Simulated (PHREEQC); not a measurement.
Phosphoric acid bath: speciation

Consider water at 72 °C with 0.012 mol KH2PO4, 0.0018 mol HCl and 3.8e-07 mol H4SiO4 per kg of water. Closed to the air; pH follows from the charge balance.

Equilibrium calculation in PHREEQC: ion-association model, phreeqc.dat.

Give the saturation index SI = log(IAP/K) of Chalcedony (SiO2), SiO2(a) (SiO2), Sylvite (KCl), Quartz (SiO2), before anything precipitates. Which could form?

Chalcedony -3.34; SiO2(a) -4.04; Sylvite -5.88; Quartz -3.04. All of them are undersaturated. (pH 3.27.)

Away from 25 °C the constants follow the database's enthalpies or fits; those with neither stay at their 25 °C values.
